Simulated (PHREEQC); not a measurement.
A solution holds 0.0012 mol BaCl2, 9.2e-05 mol Na2SO4 and 0.0042 mol NaCl per kg of water, at 25 °C. Closed to the air; pH follows from the charge balance.

All values are PHREEQC results (ion-association model, phreeqc.dat), not measurements.

This is a speciation only: nothing precipitates in the calculation.

### Question
Estimate the specific conductance.

### Answer
specific conductance 819 µS/cm.

### Question
In which forms is S present?

### Answer
SO4-2 77 %, BaSO4 22 %, NaSO4- 1.2 % of the S.

Examples of supersaturated solids here: Barite. Others may be too. Species that the database lacks are ignored.
